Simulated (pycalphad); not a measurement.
Computed with pycalphad from the COST 507 light-alloy database (1999), at 1 atm. These are 1990s assessments: newer ones move some temperatures and phases. Phase fractions are per mole of atoms.

Question: Give the equilibrium state of Mg-1.09Si-1.86Cu (at.%) at 550 K.

Answer: hcp, fraction 0.912, with <0.01 Si, <0.01 Cu at.%; CUMG2, fraction 0.056, with no Si, 33.3 Cu at.%; MG2SI, fraction 0.033, with 33.3 Si, no Cu at.%.

Question: Give the equilibrium state of Mg-1.09Si-1.86Cu (at.%) at 900 K.

Answer: liquid, fraction 0.993, with 1.1 Si, 1.9 Cu at.%; hcp, fraction 0.007, with <0.01 Si, 0.01 Cu at.%.

Database names, with the compositions (at.%) that they take in these runs: MG2SI: Mg 67 Si 33; CUMG2: Mg 67 Cu 33. An entry "none" or "no" means that the model of the phase leaves that element out.
